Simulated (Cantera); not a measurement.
A closed system holds: 1 mol CH3Cl, 1.1 mol HCl, 0.25 mol H2, at 1073.15 K and 2.00 Pa.

These are equilibrium values from Cantera (NASA tables, ideal gas, pure condensed phases), not measurements of a reactor. Candidate condensed phases: C, C6H6, C7H8, C8H18; 91 gas species. Kinetics and transport are ignored.

Base state: HCl 0.627, H2 0.373 (mole fractions); condensed: C(graphite).

Q: What changes in the equilibrium state with this change: CH3Cl replaced by CHF3?

A: 
```csv
species,before,after
HF,0,0.670
HCl,0.627,0.130
Cl2,<1e-9,0.0719
H2,0.373,<1e-9
CF4,0,0.0629
Cl,2.92e-6,0.0646
CClF3,0,0.000382
"C(graphite), mol",1.00,0.794
```
Gases not in the tables: C2F6 and larger saturated fluorocarbons.
